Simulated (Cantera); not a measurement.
An adiabatic, constant-pressure homogeneous reactor starts with C2H4 : O2 : N2 = 1 : 4.76 : 17.9 (molar parts), at 1700 K and 1.90 bar.

Cantera simulation using GRI-Mech 3.0 (53 species, 325 reactions); the numbers are that mechanism's predictions, not measurements. GRI-Mech 3.0 was tuned for natural gas; its chemistry of ethylene as a main component is partial and can be far from experiment.

Task: Predict: time of steepest temperature rise; temperature at 0.300 s; equilibrium temperature; x(O2) at 0.300 s; x(NO) at 0.300 s; x(N2O) at 0.300 s; x(OH) at 0.300 s.

Result: 
```json
{
  "time_of_steepest_temperature_rise": "10.6 µs",
  "temperature at 0.300 s": "2748 K",
  "equilibrium_temperature": "2748 K",
  "x(O2) at 0.300 s": "0.0681 (gas-phase equilibrium 0.0681)",
  "x(NO) at 0.300 s": "0.0188 (gas-phase equilibrium 0.0188)",
  "x(N2O) at 0.300 s": "1.39e-6 (gas-phase equilibrium 1.39e-6)",
  "x(OH) at 0.300 s": "0.0157 (gas-phase equilibrium 0.0157)"
}
```
